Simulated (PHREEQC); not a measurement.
PHREEQC input (ion-association model, phreeqc.dat):

```
SOLUTION 1
  temp 25
  units mol/kgw
  pH 7 charge
  Br 0.0037
  Cl 0.29
  Na 0.29
  S(6) 0.00038
  Mn(2) 0.00038
END
```

Output:

```
Initial solution 1.

-----------------------------Solution composition------------------------------

	Elements           Molality       Moles

	Br                3.700e-03   3.700e-03
	Cl                2.900e-01   2.900e-01
	Mn(2)             3.800e-04   3.800e-04
	Na                2.900e-01   2.900e-01
	S(6)              3.800e-04   3.800e-04

----------------------------Description of solution----------------------------

                                       pH  =   2.541      Charge balance
                                       pe  =   4.000
    Specific Conductance (µS/cm,  25°C)  = 28977
                        Density (g/cm³)  =   1.00903
                               Volume (L)  =   1.00820
                        Activity of water  =   0.990
                 Ionic strength (mol/kgw)  =   2.948e-01
                       Mass of water (kg)  =   1.000e+00
                 Total alkalinity (eq/kg)  =  -3.700e-03
                       Temperature (°C)  =  25.00
                  Electrical balance (eq)  =   2.058e-10
 Percent error, 100*(Cat-|An|)/(Cat+|An|)  =   0.00
                               Iterations  =   7
                                  Total H  = 1.110161e+02
                                  Total O  = 5.550774e+01

----------------------------Distribution of species----------------------------

                                               Log       Log       Log    mole V
   Species          Molality    Activity  Molality  Activity     Gamma  cm³/mol

   H+              3.675e-03   2.877e-03    -2.435    -2.541    -0.106      0.00
   OH-             5.157e-12   3.483e-12   -11.288   -11.458    -0.170     -3.30
   H2O             5.551e+01   9.900e-01     1.744    -0.004     0.000     18.07
Br            3.700e-03
   Br-             3.700e-03   2.442e-03    -2.432    -2.612    -0.180     25.01
Cl            2.900e-01
   Cl-             2.899e-01   1.991e-01    -0.538    -0.701    -0.163     18.54
   MnCl+           9.293e-05   6.634e-05    -4.032    -4.178    -0.146     -2.85
   MnCl2           5.389e-06   5.767e-06    -5.269    -5.239     0.029     85.89
   MnCl3-          4.431e-07   3.163e-07    -6.353    -6.500    -0.146     44.57
H(0)          1.095e-16
   H2              5.476e-17   5.861e-17   -16.262   -16.232     0.029     28.61
Mn(2)         3.800e-04
   Mn+2            2.803e-04   8.178e-05    -3.552    -4.087    -0.535    -17.18
   MnCl+           9.293e-05   6.634e-05    -4.032    -4.178    -0.146     -2.85
   MnCl2           5.389e-06   5.767e-06    -5.269    -5.239     0.029     85.89
   MnSO4           8.871e-07   9.494e-07    -6.052    -6.023     0.029     22.54
   MnCl3-          4.431e-07   3.163e-07    -6.353    -6.500    -0.146     44.57
   MnOH+           1.013e-12   7.233e-13   -11.994   -12.141    -0.146     (0)
   Mn(OH)3-        7.396e-32   5.280e-32   -31.131   -31.277    -0.146     (0)
Na            2.900e-01
   Na+             2.899e-01   2.119e-01    -0.538    -0.674    -0.136     -0.82
   NaSO4-          9.594e-05   6.933e-05    -4.018    -4.159    -0.141     18.48
   NaOH            6.896e-23   7.380e-23   -22.161   -22.132     0.029     (0)
O(0)          0.000e+00
   O2              0.000e+00   0.000e+00   -59.954   -59.925     0.029     30.40
S(6)          3.800e-04
   SO4-2           2.583e-04   6.528e-05    -3.588    -4.185    -0.597     16.44
   NaSO4-          9.594e-05   6.933e-05    -4.018    -4.159    -0.141     18.48
   HSO4-           2.488e-05   1.826e-05    -4.604    -4.738    -0.134     40.73
   MnSO4           8.871e-07   9.494e-07    -6.052    -6.023     0.029     22.54

------------------------------Saturation indices-------------------------------

  Phase               SI** log IAP   log K(298 K,   1 atm)

  H2(g)           -13.13    -16.23   -3.10  H2
  H2O(g)           -1.51     -0.00    1.50  H2O
  Halite           -2.94     -1.37    1.57  NaCl
  Hausmannite     -44.98     16.05   61.03  Mn3O4
  Manganite       -17.81      7.53   25.34  MnOOH
  O2(g)           -57.03    -59.92   -2.89  O2
  Pyrochroite     -14.21      0.99   15.20  Mn(OH)2
  Pyrolusite      -27.32     14.06   41.38  MnO2:H2O

**For a gas, SI = log10(fugacity). Fugacity = pressure * phi / 1 atm.
  For ideal gases, phi = 1.
```

This is a speciation only: nothing precipitates in the calculation. Species that the database lacks are ignored. Rows of some solids may be left out of the saturation table. The pe isn't typed and stays at its default of 4, so the indices of metals, sulfur and redox gases mean little.
